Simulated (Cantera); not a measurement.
A closed system holds: 1 mol CH3Cl, 0.051 mol F2, 1.9 mol H2, 0.6 mol HCl, at 2850 °C and 173 Torr.

Cantera equilibrium calculation (NASA polynomials, part measured and part estimated; ideal gas, pure solids and liquids). Candidate condensed phases: C, C6H6, C7H8, C8H18; 118 gas species. The tables' values for CCl are old estimates; treat these amounts as uncertain. Rates play no part.

Base state: H2 0.369, H 0.287, HCl 0.184, Cl 0.0968, C2H2 (acetylene) 0.0323, HF 0.0178, C2H 0.00512, C3 0.00477 (mole fractions); condensed: C(graphite).

Q: What changes in the equilibrium state with this change: CH3Cl replaced by CF4?

A: 
```tsv
species	before	after
HF	0.0178	0.783
Cl	0.0968	0.0919
H	0.287	0.0457
H2	0.369	0.00931
F	0.000106	0.0295
C2H2 (acetylene)	0.0323	0.000816
HCl	0.184	0.0277
CF2	8.78e-9	0.000674
CF	1.57e-5	0.00435
CH3	2.57e-5	1.03e-7
C2HF	1.40e-6	6.17e-5
C6H2	4.60e-5	1.16e-6
C(graphite), mol	0.443	0.873
```

Q: What changes in the equilibrium state with this change: CH3Cl replaced by CCl4?

A: 
| species | before | after |
|---|---|---|
| Cl | 0.0968 | 0.383 |
| HCl | 0.184 | 0.355 |
| H | 0.287 | 0.140 |
| H2 | 0.369 | 0.0880 |
| C2H2 (acetylene) | 0.0323 | 0.00771 |
| HF | 0.0178 | 0.0162 |
| C2Cl2 | 9.55e-7 | 1.49e-5 |
| Cl2 | 1.57e-5 | 0.000245 |
| CH3 | 2.57e-5 | 3.00e-6 |
| C(graphite), mol | 0.443 | 0.750 |

Q: What changes in the equilibrium state with this change: temperature from 2850 °C to 2825 °C?

A: 
```
species             before     after
----------------  --------  --------
H2                   0.369     0.383
H                    0.287     0.273
HCl                  0.184     0.192
Cl                  0.0968    0.0926
C2H2 (acetylene)    0.0323    0.0313
HF                  0.0178    0.0181
C5                0.000125   9.09e-5
C4                 2.26e-5   1.65e-5
C2                0.000496  0.000386
C3                 0.00477   0.00373
C                 0.000678  0.000543
C(graphite), mol     0.443     0.493
```
